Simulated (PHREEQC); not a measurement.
**Silver or lead bath**

Solution (25 °C): 0.0035 mol Pb(NO3)2, 0.0062 mol HF and 0.024 mol Na2SO4 per kg of water. Closed to the air; pH follows from the charge balance.

Computed with PHREEQC (ion-association model, wateq4f.dat).

**Question.** Give the saturation index SI = log(IAP/K) of Mirabilite (Na2SO4:10H2O), Anglesite (PbSO4), PbF2 (PbF2), Larnakite (PbO:PbSO4), Pb(OH)2 (Pb(OH)2), before anything precipitates. Which could form?

**Answer.** Mirabilite -3.86; Anglesite +2.36; PbF2 -1.29; Larnakite -2.64; Pb(OH)2 -5.64. Supersaturated: Anglesite. (pH 2.92.)

A positive SI says that a solid can form, not how fast.
